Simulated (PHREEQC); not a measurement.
A made-up water analysis in mg/L, 25 °C, pH 6.66, pe -1.3: Na 302; K 0.0133; Ca 172; Mg 3.57; Cl 384; S(6) as SO4 79.8; Alkalinity as HCO3 578; Ba 2.75; Sr 0.345; B 6.33; Li 0.0944; Si as SiO2 21.8.

Na is adjusted to close the charge balance.
Valence states are taken as typed.

Equilibrium calculation in PHREEQC: ion-association model, phreeqc.dat.

Precipitation was switched off in this run.

### Question
Predict the specific conductance.

### Answer
specific conductance 2170 µS/cm.

### Question
In which forms is Ba present?

### Answer
Ba+2 87 %, BaSO4 8.5 %, BaHCO3+ 4.2 % of the Ba.

Examples of supersaturated solids here: Barite, Quartz (slow to form). Others may be too. Complexes and solids missing from the database can't appear.
